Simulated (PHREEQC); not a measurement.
Model water analysis in mmol/kgw, 25 °C, pH 3.39, pe 12.2: Na 92.1; K 0.097; Ca 0.912; Mg 4.61; Cl 12.3; S(6) 46.2; Si 0.064; Cu(2) 0.0842; Li 2.03; Sr 0.635.

Cl is adjusted to close the charge balance.
Valence states are taken as typed.

Model: ion-association model, phreeqc.dat, run in PHREEQC.

No solid was allowed to form.

Q: What ionic strength does the model give?

A: ionic strength 0.136 mol/kgw.

Q: In which forms is Cu present?

A: Cu+2 52 %, CuSO4 47 %, CuCl+ 0.8 % of the Cu.

Examples of supersaturated solids here: Celestite. Others may be too. Species that the database lacks are ignored.
